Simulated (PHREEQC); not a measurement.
PHREEQC input (ion-association model, phreeqc.dat):

```
SOLUTION 1
  temp 25
  units mmol/kgw
  pH 7 charge
  C(4) 0.11
  Na 0.11
END
USE solution 1
INCREMENTAL_REACTIONS true
KINETICS 1
  Pyrite
    -m0 0.038
    -parms 0.7 0.67 0.5 -0.11
  -steps 50000 50000 50000 50000 50000 50000 50000 50000 50000 50000 50000 50000 50000 50000 50000 50000
  -cvode true
EQUILIBRIUM_PHASES 1
  O2(g) -0.68 10
SELECTED_OUTPUT 1
  -reset false
  -pH true
  -pe true
  -ionic_strength true
  -water true
  -kinetic_reactants Pyrite
  -totals C Fe Na S C(-4) C(4) Fe(2) Fe(3) S(-2) S(6)
  -molalities H+ Na+ Fe+2 CO3-2 SO4-2 OH- O2 HCO3- CO2 (CO2)2
    HSO4- S-2 HS- H2S NaOH NaCO3- NaHCO3 NaSO4- FeOH+ Fe(OH)3-
    FeCO3 FeHCO3+ FeSO4 FeHSO4+ Fe(HS)2 Fe(HS)3- Fe+3 FeOH+2 Fe(OH)2+ Fe(OH)3
    Fe(OH)4- Fe(OH)2 Fe2(OH)2+4 Fe3(OH)4+5 FeSO4+ FeHSO4+2 Fe(SO4)2-
  -saturation_indices Pyrite Hematite
PRINT
  -reset false
END
```

Selected output (columns that matter, 10 of 16 rows; time (s) added in front):

```
time (s)	pH	mu	Fe	S	m_H+	m_Na+	m_SO4-2	m_OH-	m_HCO3-	m_CO2	si_Pyrite	si_Hematite	k_Pyrite	dk_Pyrite
50000	6.9314	0.00012607	6.4316e-06	1.2863e-05	1.1862e-07	0.00010999	1.2856e-05	8.7555e-08	8.7273e-05	2.2685e-05	-241.07	18.174	0.037994	-6.4316e-06
150000	6.3486	0.00015813	1.7152e-05	3.4305e-05	4.5461e-07	0.00010998	3.4285e-05	2.2915e-08	5.5183e-05	5.4807e-05	-237.84	18.283	0.037983	-5.1659e-06
200000	6.1277	0.00017367	2.2024e-05	4.4048e-05	7.5634e-07	0.00010997	4.4022e-05	1.3792e-08	4.1505e-05	6.849e-05	-236.82	18.138	0.037978	-4.8715e-06
300000	5.6386	0.00020394	3.0956e-05	6.1911e-05	2.3358e-06	0.00010997	6.1866e-05	4.4768e-09	1.808e-05	9.1918e-05	-234.87	17.54	0.037969	-4.3285e-06
400000	5.0039	0.00023786	3.8684e-05	7.7367e-05	1.0084e-05	0.00010996	7.7256e-05	1.0396e-09	4.8049e-06	0.00010519	-232.67	16.478	0.037961	-3.7054e-06
450000	4.7706	0.00025749	4.2136e-05	8.4273e-05	1.7267e-05	0.00010996	8.4094e-05	6.0796e-10	2.8619e-06	0.00010714	-231.87	16.07	0.037958	-3.4527e-06
550000	4.4948	0.00029697	4.8597e-05	9.7194e-05	3.2627e-05	0.00010995	9.684e-05	3.2259e-10	1.5373e-06	0.00010846	-230.88	15.605	0.037951	-3.1743e-06
650000	4.3316	0.00033546	5.472e-05	0.00010944	4.7563e-05	0.00010994	0.00010887	2.2181e-10	1.0616e-06	0.00010894	-230.26	15.344	0.037945	-3.0297e-06
700000	4.2703	0.00035435	5.7698e-05	0.0001154	5.4797e-05	0.00010994	0.0001147	1.9274e-10	9.2369e-07	0.00010908	-230.02	15.25	0.037942	-2.9786e-06
800000	4.1718	0.00039155	6.3533e-05	0.00012707	6.8828e-05	0.00010994	0.00012609	1.5377e-10	7.3817e-07	0.00010926	-229.62	15.102	0.037936	-2.8991e-06
```

Along this series the solution becomes supersaturated in solids that the run did not let form, among them Hematite. Complexes and solids missing from the database can't appear.
